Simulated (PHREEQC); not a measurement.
# Polishing slurry liquid: an equilibrium model

Consider water at 20 °C with 0.012 mol/kgw KOH, 0.00085 mol/kgw Al(NO3)3 and 0.0012 mol/kgw CuSO4. Closed to the air; pH follows from the charge balance.

Computed with PHREEQC (ion-association model, wateq4f.dat).

Problem. Give the saturation index SI = log(IAP/K) of Cu2(OH)3NO3 (Cu2(OH)3NO3), Boehmite (AlOOH), before anything precipitates. Which could form?

Solution. Cu2(OH)3NO3 -2.54; Boehmite -0.76. All of them are undersaturated. (pH 11.90.)

The database's constant for dissolved Cu(OH)2 is higher than later reviews accept.

A positive SI says that a solid can form, not how fast.
